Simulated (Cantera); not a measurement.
A freely propagating, adiabatic, planar premixed flame of 9.51 % C2H4, 19.0 % O2, 71.5 % N2, unburnt at 425 K and 2.57 atm; mixture-averaged transport, grid criteria slope 0.08 and curve 0.16, no radiation.

Cantera simulation using GRI-Mech 3.0 (53 species, 325 reactions); the numbers are that mechanism's predictions, not measurements. GRI-Mech 3.0 was tuned for natural gas; its chemistry of ethylene as a main component is partial and can be far from experiment. Burning velocities carry a grid error of a few per cent, more on coarse grids.

x: mole fraction of selected species; z is measured from the peak of heat release.

```json
[
 {"z (mm)": "-0.324", "T (K)": "425", "u (m/s)": "1.06", "x C2H4": "0.0950", "x O2": "0.190", "x H2": "0.000925", "x HCN": "<1e-8", "x OH": "<1e-8", "x CH2": "<1e-8"},
 {"z (mm)": "-0.216", "T (K)": "425", "u (m/s)": "1.06", "x C2H4": "0.0948", "x O2": "0.190", "x H2": "0.00271", "x HCN": "<1e-8", "x OH": "<1e-8", "x CH2": "<1e-8"},
 {"z (mm)": "-0.162", "T (K)": "428", "u (m/s)": "1.07", "x C2H4": "0.0945", "x O2": "0.189", "x H2": "0.00544", "x HCN": "<1e-8", "x OH": "<1e-8", "x CH2": "<1e-8"},
 {"z (mm)": "-0.108", "T (K)": "453", "u (m/s)": "1.14", "x C2H4": "0.0933", "x O2": "0.186", "x H2": "…", "x HCN": "…", "x OH": "…", "x CH2": "<1e-8"},
 {"z (mm)": "-0.0540", "T (K)": "738", "u (m/s)": "1.91", "x C2H4": "0.0812", "x O2": "0.161", "x H2": "0.0261", "x HCN": "1.17e-6", "x OH": "3.16e-5", "x CH2": "6.30e-8"},
 {"z (mm)": "-0.0270", "T (K)": "1153", "u (m/s)": "3.04", "x C2H4": "0.0570", "x O2": "0.121", "x H2": "0.0348", "x HCN": "4.21e-6", "x OH": "0.000274", "x CH2": "5.46e-6"},
 {"z (mm)": "0", "T (K)": "1577", "u (m/s)": "4.26", "x C2H4": "0.0260", "x O2": "0.0741", "x H2": "0.0427", "x HCN": "1.13e-5", "x OH": "0.000752", "x CH2": "4.59e-5"},
 {"z (mm)": "0.0270", "T (K)": "1864", "u (m/s)": "5.12", "x C2H4": "0.00686", "x O2": "0.0401", "x H2": "0.0465", "x HCN": "2.48e-5", "x OH": "0.00135", "x CH2": "0.000122"},
 {"z (mm)": "0.0540", "T (K)": "2032", "u (m/s)": "5.62", "x C2H4": "0.00110", "x O2": "0.0202", "x H2": "0.0470", "x HCN": "4.20e-5", "x OH": "0.00203", "x CH2": "0.000128"},
 {"z (mm)": "0.108", "T (K)": "2160", "u (m/s)": "5.97", "x C2H4": "…", "x O2": "…", "x H2": "0.0475", "x HCN": "…", "x OH": "0.00272", "x CH2": "…"},
 {"z (mm)": "0.216", "T (K)": "2205", "u (m/s)": "6.07", "x C2H4": "4.07e-8", "x O2": "0.000544", "x H2": "0.0504", "x HCN": "4.21e-5", "x OH": "0.00261", "x CH2": "2.37e-6"},
 {"z (mm)": "0.432", "T (K)": "2224", "u (m/s)": "6.11", "x C2H4": "<1e-8", "x O2": "0.000192", "x H2": "0.0523", "x HCN": "1.82e-5", "x OH": "0.00217", "x CH2": "3.61e-8"},
 {"z (mm)": "0.864", "T (K)": "2242", "u (m/s)": "6.15", "x C2H4": "<1e-8", "x O2": "0.000107", "x H2": "0.0528", "x HCN": "5.78e-6", "x OH": "0.00166", "x CH2": "<1e-8"}
]
```

Task: Some entries are withheld; supply them.

Result: 
- -0.108, x H2: 0.0121
- -0.108, x HCN: 4.86e-8
- -0.108, x OH: 1.19e-7
- 0.108, x C2H4: 1.51e-5
- 0.108, x O2: 0.00480
- 0.108, x HCN: 5.76e-5
- 0.108, x CH2: 3.98e-5
